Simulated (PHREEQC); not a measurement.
Part of a PHREEQC output (ion-association model, phreeqc.dat) (species under 1e-09 mol/kgw left out):

```
Initial solution 1.

-----------------------------Solution composition------------------------------

	Elements           Molality       Moles

	C(4)              3.000e-04   3.000e-04
	K                 6.000e-04   6.000e-04
	N(-3)             3.600e-03   3.600e-03

----------------------------Description of solution----------------------------

                                       pH  =  10.483      Charge balance
                                       pe  =   4.000
    Specific Conductance (µS/cm,  25°C)  = 149
                        Density (g/cm³)  =   0.99706
                               Volume (L)  =   1.00306
                        Activity of water  =   1.000
                 Ionic strength (mol/kgw)  =   9.870e-04
                       Mass of water (kg)  =   1.000e+00
                 Total alkalinity (eq/kg)  =   4.200e-03
                       Total CO2 (mol/kg)  =   3.000e-04
                       Temperature (°C)  =  25.00
                  Electrical balance (eq)  =   9.758e-19
 Percent error, 100*(Cat-|An|)/(Cat+|An|)  =   0.00
                               Iterations  =   8
                                  Total H  = 1.110239e+02
                                  Total O  = 5.550744e+01

----------------------------Distribution of species----------------------------

                                               Log       Log       Log    mole V
   Species          Molality    Activity  Molality  Activity     Gamma  cm³/mol

   OH-             3.192e-04   3.080e-04    -3.496    -3.511    -0.015     -4.11
   H2O             5.551e+01   9.999e-01     1.744    -0.000     0.000     18.07
C(4)          3.000e-04
   CO3-2           1.839e-04   1.599e-04    -3.735    -3.796    -0.061     -5.27
   HCO3-           1.161e-04   1.121e-04    -3.935    -3.951    -0.015     24.68
   CO2             8.278e-09   8.280e-09    -8.082    -8.082     0.000     34.43
K             6.000e-04
   K+              6.000e-04   5.790e-04    -3.222    -3.237    -0.015      9.01
N(-3)         3.600e-03
   NH3             3.397e-03   3.398e-03    -2.469    -2.469     0.000     24.42
   NH4+            2.031e-04   1.959e-04    -3.692    -3.708    -0.016     17.96

------------------------------Saturation indices-------------------------------

  Phase               SI** log IAP   log K(298 K,   1 atm)

  CO2(g)           -6.61     -8.08   -1.47  CO2
  H2(g)           -29.02    -32.12   -3.10  H2
  H2O(g)           -1.50     -0.00    1.50  H2O
  NH3(g)           -4.27     -2.47    1.80  NH3
  O2(g)           -25.25    -28.15   -2.89  O2

**For a gas, SI = log10(fugacity). Fugacity = pressure * phi / 1 atm.
  For ideal gases, phi = 1.
```

Question: What share of the C does its main species hold, and what mean charge does dissolved C carry?

Answer: CO3-2 holds 61 % of the C; over all its species the charge per C is -1.61.

Precipitation was switched off in this run. Species that the database lacks are ignored. Rows of some solids may be left out of the saturation table. The pe isn't typed and stays at its default of 4, so the indices of metals, sulfur and redox gases mean little.
